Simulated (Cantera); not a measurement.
Cantera with NASA thermochemical tables; ideal gases at 1 bar, condensed phases pure. Values are per mole of reaction as written; species without (g) are pure solids or liquids, kept so even where they would boil at 1 bar.

**Question.** Between 300 and 675 K, where is each reaction favourable under standard conditions?
- 4 NH₃(g) + 3 LiCl → N(g) + 3 NH₄Cl + 3 Li(g)

**Answer.** 
- 4 NH₃(g) + 3 LiCl → N(g) + 3 NH₄Cl + 3 Li(g): ΔG° is 1444 kJ at 300 K and 1462 kJ at 675 K; it stays positive (K < 1). ΔH° is 1448 kJ and ΔS° -22 J/K at 675 K.
